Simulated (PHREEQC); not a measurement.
PHREEQC input (ion-association model, phreeqc.dat):

```
SOLUTION 1
  temp 20
  units mmol/kgw
  pH 7 charge
  S(6) 5.211
  Li 2.6
  Fe(3) 0.074
END
```

Output (species under 1e-08 mol/kgw left out):

```
Initial solution 1.

-----------------------------Solution composition------------------------------

	Elements           Molality       Moles

	Fe(3)             7.400e-05   7.400e-05
	Li                2.600e-03   2.600e-03
	S(6)              5.211e-03   5.211e-03

----------------------------Description of solution----------------------------

                                       pH  =   2.246      Charge balance
                                       pe  =   4.000
    Specific Conductance (µS/cm,  20°C)  = 2396
                        Density (g/cm³)  =   0.99863
                               Volume (L)  =   1.00190
                        Activity of water  =   1.000
                 Ionic strength (mol/kgw)  =   1.271e-02
                       Mass of water (kg)  =   1.000e+00
                 Total alkalinity (eq/kg)  =  -7.748e-03
                       Temperature (°C)  =  20.00
                  Electrical balance (eq)  =   4.447e-13
 Percent error, 100*(Cat-|An|)/(Cat+|An|)  =   0.00
                               Iterations  =  12
                                  Total H  = 1.110200e+02
                                  Total O  = 5.552706e+01

----------------------------Distribution of species----------------------------

                                               Log       Log       Log    mole V
   Species          Molality    Activity  Molality  Activity     Gamma  cm³/mol

   H+              6.259e-03   5.672e-03    -2.203    -2.246    -0.043      0.00
   H2O             5.551e+01   9.998e-01     1.744    -0.000     0.000     18.05
Fe(3)         7.400e-05
   FeSO4+          6.082e-05   5.444e-05    -4.216    -4.264    -0.048     (0)
   Fe+3            5.577e-06   2.297e-06    -5.254    -5.639    -0.385     (0)
   Fe(SO4)2-       3.164e-06   2.824e-06    -5.500    -5.549    -0.049     (0)
   FeOH+2          3.019e-06   1.938e-06    -5.520    -5.713    -0.193     (0)
   FeHSO4+2        1.310e-06   8.316e-07    -5.883    -6.080    -0.197     (0)
   Fe(OH)2+        1.041e-07   9.328e-08    -6.983    -7.030    -0.048     (0)
Li            2.600e-03
   Li+             2.573e-03   2.311e-03    -2.590    -2.636    -0.047     -1.19
   LiSO4-          2.726e-05   2.440e-05    -4.565    -4.613    -0.048     (0)
S(6)          5.211e-03
   SO4-2           3.772e-03   2.419e-03    -2.423    -2.616    -0.193     14.09
   HSO4-           1.343e-03   1.199e-03    -2.872    -2.921    -0.049     39.98
   FeSO4+          6.082e-05   5.444e-05    -4.216    -4.264    -0.048     (0)
   LiSO4-          2.726e-05   2.440e-05    -4.565    -4.613    -0.048     (0)
   Fe(SO4)2-       3.164e-06   2.824e-06    -5.500    -5.549    -0.049     (0)
   FeHSO4+2        1.310e-06   8.316e-07    -5.883    -6.080    -0.197     (0)

------------------------------Saturation indices-------------------------------

  Phase               SI** log IAP   log K(293 K,   1 atm)

  Fe(OH)3(a)       -3.79      1.10    4.89  Fe(OH)3
  Goethite          1.92      1.10   -0.82  FeOOH
  H2(g)           -12.53    -15.62   -3.09  H2
  H2O(g)           -1.63     -0.00    1.63  H2O
  Hematite          5.82      2.20   -3.62  Fe2O3
  O2(g)           -59.93    -62.78   -2.85  O2

**For a gas, SI = log10(fugacity). Fugacity = pressure * phi / 1 atm.
  For ideal gases, phi = 1.
```

No solid was allowed to form. Saturation is exceeded, for instance for Hematite (slow to form), Goethite (slow to form); the values hold only as long as no solid forms. Species that the database lacks are ignored. Rows of some solids may be left out of the saturation table. The pe isn't typed and stays at its default of 4, so the indices of metals, sulfur and redox gases mean little.
